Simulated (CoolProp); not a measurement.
The fluid at 389.25 K and 5.37 MPa (stagnation) flows isentropically through a choked orifice. The same conditions are run with several fluids, on thermodynamics alone (safety and materials aside).

Computed with CoolProp (reference Helmholtz-energy equation of state of each fluid (c-C4F8 (RC318): Platzer 1990; R115: Lemmon 2016; R1234ze(E): Thol 2016; ethylene: Smukala 2000; sulfur hexafluoride: Guder 2009)). The equations of Platzer and Polt are older, rougher fits.

```json
[
 {"fluid": "c-C4F8 (RC318)", "throat to inlet pressure ratio": "0.449", "mass flux (kg/(m² s))": "72000", "throat temperature (K)": "381.2"},
 {"fluid": "R115", "throat to inlet pressure ratio": "0.672", "mass flux (kg/(m² s))": "31700", "throat temperature (K)": "369.1"},
 {"fluid": "R1234ze(E)", "throat to inlet pressure ratio": "0.649", "mass flux (kg/(m² s))": "47900", "throat temperature (K)": "380.4"},
 {"fluid": "ethylene", "throat to inlet pressure ratio": "0.567", "mass flux (kg/(m² s))": "10900", "throat temperature (K)": "349.0"},
 {"fluid": "sulfur hexafluoride", "throat to inlet pressure ratio": "0.617", "mass flux (kg/(m² s))": "24900", "throat temperature (K)": "368.8"}
]
```
